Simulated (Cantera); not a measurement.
A Cantera script and what it prints.

```python
import numpy as np
import cantera as ct

gas_names = [...]  # 148 gases of nasa_gas.yaml made of Al, C, H, N, O
cond_names = """
    AL(cr) AL(L) ALN(s) AL2O3(a) AL2O3(L) C(gr) C6H6(L) C7H8(L) C8H18(L),n-octa H2O(s) H2O(L)
""".split()


# ... load() reads the species with a 1 bar reference pressure and builds the phases ...
atoms = {
    'Al(CH3)3': {'AL': 1, 'C': 3, 'H': 9},
    'H2O': {'H': 2, 'O': 1},
    'N2': {'N': 2},
}
top_T = {'ALN(s)': 2750, 'C(gr)': 4500}  # K; cautious upper limits of use, not melting points


# ... equilibrate(T, P, feed) seeds the gas with the atoms and calls Mixture.equilibrate('TP', solver="vcs", rtol=1e-11, max_steps=5000) ...
results = []
feed = {'Al(CH3)3': 1, 'H2O': 0.35, 'N2': 110}  # mol
for P in [10, 28, 77, 220, 600, 1700, 4600, 13000, 36000, 100000]:
    for T in [798, 848, 898, 948, 998, 1048, 1098, 1148, 1198, 1248, 1298, 1348, 1398, 1448]:
        mix = equilibrate(T, P, feed)
        results.append((T, P, feed, dict(zip(mix.species_names, mix.species_moles))))

for T, P, feed, n in results:
    print(f"{T:7g} {P:10.4g}  " + (" + ".join(c for c in cond_names if n.get(c, 0) > 1e-12) or "gas only"))
```

It prints:

```
    798         10  ALN(s) + AL2O3(a) + C(gr)
    848         10  ALN(s) + AL2O3(a) + C(gr)
    898         10  ALN(s) + AL2O3(a) + C(gr)
    948         10  ALN(s) + AL2O3(a) + C(gr)
    998         10  ALN(s) + AL2O3(a) + C(gr)
   1048         10  ALN(s) + AL2O3(a) + C(gr)
   1098         10  ALN(s) + C(gr)
   1148         10  ALN(s) + C(gr)
   1198         10  ALN(s) + C(gr)
   1248         10  ALN(s) + C(gr)
   1298         10  ALN(s) + C(gr)
   1348         10  ALN(s) + C(gr)
   1398         10  ALN(s) + C(gr)
   1448         10  ALN(s) + C(gr)
    798         28  ALN(s) + AL2O3(a) + C(gr)
    848         28  ALN(s) + AL2O3(a) + C(gr)
    898         28  ALN(s) + AL2O3(a) + C(gr)
    948         28  ALN(s) + AL2O3(a) + C(gr)
    998         28  ALN(s) + AL2O3(a) + C(gr)
   1048         28  ALN(s) + AL2O3(a) + C(gr)
   1098         28  ALN(s) + C(gr)
   1148         28  ALN(s) + C(gr)
   1198         28  ALN(s) + C(gr)
   1248         28  ALN(s) + C(gr)
   1298         28  ALN(s) + C(gr)
   1348         28  ALN(s) + C(gr)
   1398         28  ALN(s) + C(gr)
   1448         28  ALN(s) + C(gr)
    798         77  ALN(s) + AL2O3(a) + C(gr)
    848         77  ALN(s) + AL2O3(a) + C(gr)
    898         77  ALN(s) + AL2O3(a) + C(gr)
    948         77  ALN(s) + AL2O3(a) + C(gr)
    998         77  ALN(s) + AL2O3(a) + C(gr)
   1048         77  ALN(s) + AL2O3(a) + C(gr)
   1098         77  ALN(s) + AL2O3(a) + C(gr)
   1148         77  ALN(s) + C(gr)
   1198         77  ALN(s) + C(gr)
   1248         77  ALN(s) + C(gr)
   1298         77  ALN(s) + C(gr)
   1348         77  ALN(s) + C(gr)
   1398         77  ALN(s) + C(gr)
   1448         77  ALN(s) + C(gr)
    798        220  ALN(s) + AL2O3(a) + C(gr)
    848        220  ALN(s) + AL2O3(a) + C(gr)
    898        220  ALN(s) + AL2O3(a) + C(gr)
    948        220  ALN(s) + AL2O3(a) + C(gr)
    998        220  ALN(s) + AL2O3(a) + C(gr)
   1048        220  ALN(s) + AL2O3(a) + C(gr)
   1098        220  ALN(s) + AL2O3(a) + C(gr)
   1148        220  ALN(s) + AL2O3(a) + C(gr)
   1198        220  ALN(s) + C(gr)
   1248        220  ALN(s) + C(gr)
   1298        220  ALN(s) + C(gr)
   1348        220  ALN(s) + C(gr)
   1398        220  ALN(s) + C(gr)
   1448        220  ALN(s) + C(gr)
    798        600  ALN(s) + AL2O3(a) + C(gr)
    848        600  ALN(s) + AL2O3(a) + C(gr)
    898        600  ALN(s) + AL2O3(a) + C(gr)
    948        600  ALN(s) + AL2O3(a) + C(gr)
    998        600  ALN(s) + AL2O3(a) + C(gr)
   1048        600  ALN(s) + AL2O3(a) + C(gr)
   1098        600  ALN(s) + AL2O3(a) + C(gr)
   1148        600  ALN(s) + AL2O3(a) + C(gr)
   1198        600  ALN(s) + C(gr)
   1248        600  ALN(s) + C(gr)
   1298        600  ALN(s) + C(gr)
   1348        600  ALN(s) + C(gr)
   1398        600  ALN(s) + C(gr)
   1448        600  ALN(s) + C(gr)
    798       1700  ALN(s) + AL2O3(a) + C(gr)
    848       1700  ALN(s) + AL2O3(a) + C(gr)
    898       1700  ALN(s) + AL2O3(a) + C(gr)
    948       1700  ALN(s) + AL2O3(a) + C(gr)
    998       1700  ALN(s) + AL2O3(a) + C(gr)
   1048       1700  ALN(s) + AL2O3(a) + C(gr)
   1098       1700  ALN(s) + AL2O3(a) + C(gr)
   1148       1700  ALN(s) + AL2O3(a) + C(gr)
   1198       1700  ALN(s) + AL2O3(a) + C(gr)
   1248       1700  ALN(s) + C(gr)
   1298       1700  ALN(s) + C(gr)
   1348       1700  ALN(s) + C(gr)
   1398       1700  ALN(s) + C(gr)
   1448       1700  ALN(s) + C(gr)
    798       4600  ALN(s) + AL2O3(a) + C(gr)
    848       4600  ALN(s) + AL2O3(a) + C(gr)
    898       4600  ALN(s) + AL2O3(a) + C(gr)
    948       4600  ALN(s) + AL2O3(a) + C(gr)
    998       4600  ALN(s) + AL2O3(a) + C(gr)
   1048       4600  ALN(s) + AL2O3(a) + C(gr)
   1098       4600  ALN(s) + AL2O3(a) + C(gr)
   1148       4600  ALN(s) + AL2O3(a) + C(gr)
   1198       4600  ALN(s) + AL2O3(a) + C(gr)
   1248       4600  ALN(s) + AL2O3(a) + C(gr)
   1298       4600  ALN(s) + C(gr)
   1348       4600  ALN(s) + C(gr)
   1398       4600  ALN(s) + C(gr)
   1448       4600  ALN(s) + C(gr)
    798    1.3e+04  ALN(s) + AL2O3(a) + C(gr)
    848    1.3e+04  ALN(s) + AL2O3(a) + C(gr)
    898    1.3e+04  ALN(s) + AL2O3(a) + C(gr)
    948    1.3e+04  ALN(s) + AL2O3(a) + C(gr)
    998    1.3e+04  ALN(s) + AL2O3(a) + C(gr)
   1048    1.3e+04  ALN(s) + AL2O3(a) + C(gr)
   1098    1.3e+04  ALN(s) + AL2O3(a) + C(gr)
   1148    1.3e+04  ALN(s) + AL2O3(a) + C(gr)
   1198    1.3e+04  ALN(s) + AL2O3(a) + C(gr)
   1248    1.3e+04  ALN(s) + AL2O3(a) + C(gr)
   1298    1.3e+04  ALN(s) + C(gr)
   1348    1.3e+04  ALN(s) + C(gr)
   1398    1.3e+04  ALN(s) + C(gr)
   1448    1.3e+04  ALN(s) + C(gr)
    798    3.6e+04  ALN(s) + AL2O3(a) + C(gr)
    848    3.6e+04  ALN(s) + AL2O3(a) + C(gr)
    898    3.6e+04  ALN(s) + AL2O3(a) + C(gr)
    948    3.6e+04  ALN(s) + AL2O3(a) + C(gr)
    998    3.6e+04  ALN(s) + AL2O3(a) + C(gr)
   1048    3.6e+04  ALN(s) + AL2O3(a) + C(gr)
   1098    3.6e+04  ALN(s) + AL2O3(a) + C(gr)
   1148    3.6e+04  ALN(s) + AL2O3(a) + C(gr)
   1198    3.6e+04  ALN(s) + AL2O3(a) + C(gr)
   1248    3.6e+04  ALN(s) + AL2O3(a) + C(gr)
   1298    3.6e+04  ALN(s) + AL2O3(a) + C(gr)
   1348    3.6e+04  ALN(s) + C(gr)
   1398    3.6e+04  ALN(s) + C(gr)
   1448    3.6e+04  ALN(s) + C(gr)
    798      1e+05  ALN(s) + AL2O3(a) + C(gr)
    848      1e+05  ALN(s) + AL2O3(a) + C(gr)
    898      1e+05  ALN(s) + AL2O3(a) + C(gr)
    948      1e+05  ALN(s) + AL2O3(a) + C(gr)
    998      1e+05  ALN(s) + AL2O3(a) + C(gr)
   1048      1e+05  ALN(s) + AL2O3(a) + C(gr)
   1098      1e+05  ALN(s) + AL2O3(a) + C(gr)
   1148      1e+05  ALN(s) + AL2O3(a) + C(gr)
   1198      1e+05  ALN(s) + AL2O3(a) + C(gr)
   1248      1e+05  ALN(s) + AL2O3(a) + C(gr)
   1298      1e+05  ALN(s) + AL2O3(a) + C(gr)
   1348      1e+05  ALN(s) + AL2O3(a) + C(gr)
   1398      1e+05  ALN(s) + C(gr)
   1448      1e+05  ALN(s) + C(gr)
```

Method: chemical equilibrium by Gibbs-energy minimisation in Cantera with the NASA 1993 tables (ideal gas, pure condensed phases). The feed counts by its element totals alone. Mutual solubility and eutectic melting of coexisting phases are not modelled. Gases not in the tables: Al(OH)3.
